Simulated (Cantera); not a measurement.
Cantera run:

```python
import numpy as np
import cantera as ct

gas_names = [...]  # 113 gases of nasa_gas.yaml made of C, F, H, Si
cond_names = """
    C(gr) C6H6(L) C7H8(L) C8H18(L),n-octa Si(cr) Si(L) SiC(b)
""".split()


# ... load() reads the species with a 1 bar reference pressure and builds the phases ...
atoms = {
    'CHF3': {'C': 1, 'H': 1, 'F': 3},
    'Si': {'Si': 1},
}
top_T = {'C(gr)': 4500, 'SiC(b)': 3050}  # K; cautious upper limits of use, not melting points


# ... equilibrate(T, P, feed) seeds the gas with the atoms and calls Mixture.equilibrate('TP', solver="gibbs", rtol=1e-10, max_steps=50000) ...
results = []
P = 13332.2  # Pa
for T in [2248, 2348, 2448, 2548, 2648, 2748, 2848, 2948, 3048, 3148, 3248, 3348]:
    for m in [0.073, 0.12, 0.19, 0.31, 0.51, 0.83, 1.3]:
        feed = {'CHF3': 1, 'Si': m}  # mol
        mix = equilibrate(T, P, feed)
        results.append((T, P, feed, dict(zip(mix.species_names, mix.species_moles))))

for T, P, feed, n in results:
    print(f"{T:7g} {feed['Si']:10.4g}  " + (" + ".join(c for c in cond_names if n.get(c, 0) > 1e-12) or "gas only"))
```

Output:

```
   2248      0.073  C(gr)
   2248       0.12  C(gr)
   2248       0.19  C(gr)
   2248       0.31  C(gr)
   2248       0.51  C(gr)
   2248       0.83  C(gr)
   2248        1.3  C(gr) + SiC(b)
   2348      0.073  C(gr)
   2348       0.12  C(gr)
   2348       0.19  C(gr)
   2348       0.31  C(gr)
   2348       0.51  C(gr)
   2348       0.83  C(gr)
   2348        1.3  C(gr) + SiC(b)
   2448      0.073  C(gr)
   2448       0.12  C(gr)
   2448       0.19  C(gr)
   2448       0.31  C(gr)
   2448       0.51  C(gr)
   2448       0.83  C(gr)
   2448        1.3  C(gr) + SiC(b)
   2548      0.073  C(gr)
   2548       0.12  C(gr)
   2548       0.19  C(gr)
   2548       0.31  C(gr)
   2548       0.51  C(gr)
   2548       0.83  C(gr)
   2548        1.3  C(gr) + SiC(b)
   2648      0.073  C(gr)
   2648       0.12  C(gr)
   2648       0.19  C(gr)
   2648       0.31  C(gr)
   2648       0.51  C(gr)
   2648       0.83  C(gr)
   2648        1.3  C(gr)
   2748      0.073  C(gr)
   2748       0.12  C(gr)
   2748       0.19  C(gr)
   2748       0.31  C(gr)
   2748       0.51  C(gr)
   2748       0.83  C(gr)
   2748        1.3  C(gr)
   2848      0.073  C(gr)
   2848       0.12  C(gr)
   2848       0.19  C(gr)
   2848       0.31  C(gr)
   2848       0.51  C(gr)
   2848       0.83  C(gr)
   2848        1.3  C(gr)
   2948      0.073  C(gr)
   2948       0.12  C(gr)
   2948       0.19  C(gr)
   2948       0.31  C(gr)
   2948       0.51  C(gr)
   2948       0.83  C(gr)
   2948        1.3  C(gr)
   3048      0.073  C(gr)
   3048       0.12  C(gr)
   3048       0.19  C(gr)
   3048       0.31  C(gr)
   3048       0.51  C(gr)
   3048       0.83  C(gr)
   3048        1.3  C(gr)
   3148      0.073  C(gr)
   3148       0.12  C(gr)
   3148       0.19  C(gr)
   3148       0.31  C(gr)
   3148       0.51  C(gr)
   3148       0.83  C(gr)
   3148        1.3  C(gr)
   3248      0.073  C(gr)
   3248       0.12  C(gr)
   3248       0.19  C(gr)
   3248       0.31  C(gr)
   3248       0.51  C(gr)
   3248       0.83  C(gr)
   3248        1.3  C(gr)
   3348      0.073  gas only
   3348       0.12  gas only
   3348       0.19  C(gr)
   3348       0.31  C(gr)
   3348       0.51  C(gr)
   3348       0.83  C(gr)
   3348        1.3  C(gr)
```

Equilibrium computed with Cantera from the NASA thermochemical tables; the gas is ideal and each condensed phase is pure. The tables' values for SiF2, SiF3 are old estimates.
